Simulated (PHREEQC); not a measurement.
Part of a PHREEQC output (ion-association model, phreeqc.dat) (species under 1e-09 mol/kgw left out):

```
Initial solution 1.

-----------------------------Solution composition------------------------------

	Elements           Molality       Moles

	Cl                2.202e-01   2.202e-01
	N(5)              5.400e-03   5.400e-03
	Na                2.200e-01   2.200e-01
	Pb                1.100e-04   1.100e-04
	Zn                2.700e-03   2.700e-03

----------------------------Description of solution----------------------------

                                       pH  =   5.444      Charge balance
                                       pe  =   4.000
    Specific Conductance (µS/cm,  80°C)  = 53642
                        Density (g/cm³)  =   0.98076
                               Volume (L)  =   1.03328
                        Activity of water  =   0.992
                 Ionic strength (mol/kgw)  =   2.249e-01
                       Mass of water (kg)  =   1.000e+00
                 Total alkalinity (eq/kg)  =  -6.993e-17
                       Temperature (°C)  =  80.00
                  Electrical balance (eq)  =   9.037e-17
 Percent error, 100*(Cat-|An|)/(Cat+|An|)  =   0.00
                               Iterations  =   6
                                  Total H  = 1.110124e+02
                                  Total O  = 5.552242e+01

----------------------------Distribution of species----------------------------

                                               Log       Log       Log    mole V
   Species          Molality    Activity  Molality  Activity     Gamma  cm³/mol

   H+              4.645e-06   3.598e-06    -5.333    -5.444    -0.111      0.00
   OH-             1.060e-07   7.109e-08    -6.975    -7.148    -0.173     -3.70
   H2O             5.551e+01   9.924e-01     1.744    -0.003     0.000     18.54
Cl            2.202e-01
   Cl-             2.183e-01   1.485e-01    -0.661    -0.828    -0.167     18.03
   ZnCl+           1.310e-03   8.962e-04    -2.883    -3.048    -0.165     15.17
   ZnCl2           1.594e-04   1.679e-04    -3.797    -3.775     0.022     41.85
   PbCl+           8.900e-05   6.371e-05    -4.051    -4.196    -0.145      9.32
   ZnCl3-          5.403e-05   3.695e-05    -4.267    -4.432    -0.165     17.74
   ZnCl4-2         1.586e-05   3.973e-06    -4.800    -5.401    -0.601    150.97
   PbCl2           5.978e-06   6.296e-06    -5.223    -5.201     0.022     37.49
   PbCl3-          1.381e-06   9.887e-07    -5.860    -6.005    -0.145     69.71
   PbCl4-2         3.826e-07   1.004e-07    -6.417    -6.998    -0.581    106.98
   ZnOHCl          3.726e-07   3.924e-07    -6.429    -6.406     0.022     (0)
N(5)          5.400e-03
   NO3-            5.400e-03   3.544e-03    -2.268    -2.451    -0.183     32.69
   PbNO3+          2.496e-07   1.787e-07    -6.603    -6.748    -0.145     (0)
Na            2.200e-01
   Na+             2.200e-01   1.574e-01    -0.658    -0.803    -0.145      0.61
Pb            1.100e-04
   PbCl+           8.900e-05   6.371e-05    -4.051    -4.196    -0.145      9.32
   Pb+2            1.298e-05   3.409e-06    -4.887    -5.467    -0.581    -15.24
   PbCl2           5.978e-06   6.296e-06    -5.223    -5.201     0.022     37.49
   PbCl3-          1.381e-06   9.887e-07    -5.860    -6.005    -0.145     69.71
   PbCl4-2         3.826e-07   1.004e-07    -6.417    -6.998    -0.581    106.98
   PbNO3+          2.496e-07   1.787e-07    -6.603    -6.748    -0.145     (0)
   PbOH+           2.561e-08   1.833e-08    -7.592    -7.737    -0.145     (0)
Zn            2.700e-03
   ZnCl+           1.310e-03   8.962e-04    -2.883    -3.048    -0.165     15.17
   Zn+2            1.156e-03   2.894e-04    -2.937    -3.538    -0.601    -27.06
   ZnCl2           1.594e-04   1.679e-04    -3.797    -3.775     0.022     41.85
   ZnCl3-          5.403e-05   3.695e-05    -4.267    -4.432    -0.165     17.74
   ZnCl4-2         1.586e-05   3.973e-06    -4.800    -5.401    -0.601    150.97
   ZnOH+           4.140e-06   2.964e-06    -5.383    -5.528    -0.145     (0)
   ZnOHCl          3.726e-07   3.924e-07    -6.429    -6.406     0.022     (0)

------------------------------Saturation indices-------------------------------

  Phase               SI** log IAP   log K(353 K,   1 atm)

  H2(g)           -19.11    -22.24   -3.13  H2
  H2O(g)           -0.34     -0.00    0.33  H2O
  Halite           -3.24     -1.63    1.61  NaCl
  O2(g)           -29.82    -32.92   -3.11  O2
  Pb(OH)2          -1.14      5.41    6.55  Pb(OH)2
  Zn(OH)2(e)       -4.16      7.34   11.50  Zn(OH)2

**For a gas, SI = log10(fugacity). Fugacity = pressure * phi / 1 atm.
  For ideal gases, phi = 1.
```

**Question.** What share of the Zn does its main species hold, and what mean charge does dissolved Zn carry?

**Answer.** ZnCl+ holds 49 % of the Zn; over all its species the charge per Zn is 1.31.

Precipitation was switched off in this run. Away from 25 °C the constants follow the database's enthalpies or fits; those with neither stay at their 25 °C values. Rows of some solids may be left out of the saturation table. The pe isn't typed and stays at its default of 4, so the indices of metals, sulfur and redox gases mean little. Solids whose constants lack an enthalpy keep their 25 °C log K in the table.
